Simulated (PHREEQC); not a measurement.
0.043 g of hydrous ferric oxide (600 m²/g; 0.2 weak and 0.005 strong sites per Fe, Dzombak-Morel constants, diffuse double layer) in 1 kg of water with 0.3 mol/kgw of an inert sodium salt and 9.8e-06 mol/kgw CuSO4 and 3.7e-05 mol/kgw MnCl2, at 25 °C; the pH is set by adding NaOH or the inert anion's acid. No oxygen is let in. No CO2 enters from the air. No solid was allowed to form.

The series has 13 steps of pH, from 3 to 9.

All values are PHREEQC results (ion-association model, wateq4f.dat), not measurements.

Problem. Near which pH is half of the Cu sorbed, and on which side is more sorbed?

Solution. Near pH 5.6, with more sorbed at higher pH.

Problem. Near which pH is half of the Mn sorbed, and on which side is more sorbed?

Solution. Near pH 8.5, with more sorbed at higher pH.

Along this series the solution becomes supersaturated in solids that the run did not let form, among them Tenorite. Species that the database lacks are ignored. The database's constant for dissolved Cu(OH)2 is higher than later reviews accept. The oxide is taken as insoluble; below pH 4 it would dissolve.
